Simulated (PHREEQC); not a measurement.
Part of a PHREEQC output (ion-association model, wateq4f.dat) (species under 1e-09 mol/kgw left out):

```
Initial solution 1.

-----------------------------Solution composition------------------------------

	Elements           Molality       Moles

	Cl                1.100e-02   1.100e-02
	Na                1.980e-01   1.980e-01
	Ni                1.300e-03   1.300e-03
	S(6)              1.003e-01   1.003e-01

----------------------------Description of solution----------------------------

                                       pH  =   2.557      Charge balance
                                       pe  =   4.000
                        Activity of water  =   0.995
                 Ionic strength (mol/kgw)  =   2.599e-01
                       Mass of water (kg)  =   1.000e+00
                 Total alkalinity (eq/kg)  =  -1.100e-02
                       Temperature (°C)  =  25.00
                  Electrical balance (eq)  =   3.553e-15
 Percent error, 100*(Cat-|An|)/(Cat+|An|)  =   0.00
                               Iterations  =   8
                                  Total H  = 1.110234e+02
                                  Total O  = 5.590742e+01

----------------------------Distribution of species----------------------------

                                               Log       Log       Log    mole V
   Species          Molality    Activity  Molality  Activity     Gamma  cm³/mol

   H+              3.522e-03   2.774e-03    -2.453    -2.557    -0.104      0.00
   H2O             5.551e+01   9.950e-01     1.744    -0.002     0.000     18.07
Cl            1.100e-02
   Cl-             1.100e-02   7.606e-03    -1.959    -2.119    -0.160     (0)
   NiCl+           4.781e-06   3.524e-06    -5.320    -5.453    -0.132     (0)
   NiCl2           9.168e-08   9.733e-08    -7.038    -7.012     0.026     (0)
Na            1.980e-01
   Na+             1.802e-01   1.317e-01    -0.744    -0.880    -0.136     (0)
   NaSO4-          1.781e-02   1.301e-02    -1.749    -1.886    -0.137     (0)
Ni            1.300e-03
   NiSO4           6.678e-04   7.090e-04    -3.175    -3.149     0.026     (0)
   Ni+2            6.248e-04   1.845e-04    -3.204    -3.734    -0.530     (0)
   NiCl+           4.781e-06   3.524e-06    -5.320    -5.453    -0.132     (0)
   Ni(SO4)2-2      2.542e-06   7.505e-07    -5.595    -6.125    -0.530     (0)
   NiCl2           9.168e-08   9.733e-08    -7.038    -7.012     0.026     (0)
S(6)          1.003e-01
   SO4-2           7.433e-02   1.971e-02    -1.129    -1.705    -0.576     (0)
   NaSO4-          1.781e-02   1.301e-02    -1.749    -1.886    -0.137     (0)
   HSO4-           7.478e-03   5.315e-03    -2.126    -2.274    -0.148     (0)
   NiSO4           6.678e-04   7.090e-04    -3.175    -3.149     0.026     (0)
   Ni(SO4)2-2      2.542e-06   7.505e-07    -5.595    -6.125    -0.530     (0)

------------------------------Saturation indices-------------------------------

  Phase               SI** log IAP   log K(298 K,   1 atm)

  Bunsenite       -11.07      1.38   12.45  NiO
  H2(g)           -13.11    -16.26   -3.15  H2
  H2O(g)           -1.51     -0.00    1.51  H2O
  Halite           -4.58     -3.00    1.58  NaCl
  Mirabilite       -2.37     -3.49   -1.11  Na2SO4:10H2O
  Morenosite       -3.09     -5.45   -2.36  NiSO4:7H2O
  Ni(OH)2          -9.42      1.38   10.80  Ni(OH)2
  Ni4(OH)6SO4     -33.31     -1.31   32.00  Ni4(OH)6SO4
  O2(g)           -56.96    -59.86   -2.89  O2
  Retgersite       -3.41     -5.45   -2.04  NiSO4:6H2O
  Thenardite       -3.29     -3.47   -0.18  Na2SO4

**For a gas, SI = log10(fugacity). Fugacity = pressure * phi / 1 atm.
  For ideal gases, phi = 1.
```

**Question.** What share of the Na does its main species hold, and what mean charge does dissolved Na carry?

**Answer.** Na+ holds 91 % of the Na; over all its species the charge per Na is 0.82.

This is a speciation only: nothing precipitates in the calculation. Rows of some solids may be left out of the saturation table. The pe isn't typed and stays at its default of 4, so the indices of metals, sulfur and redox gases mean little.
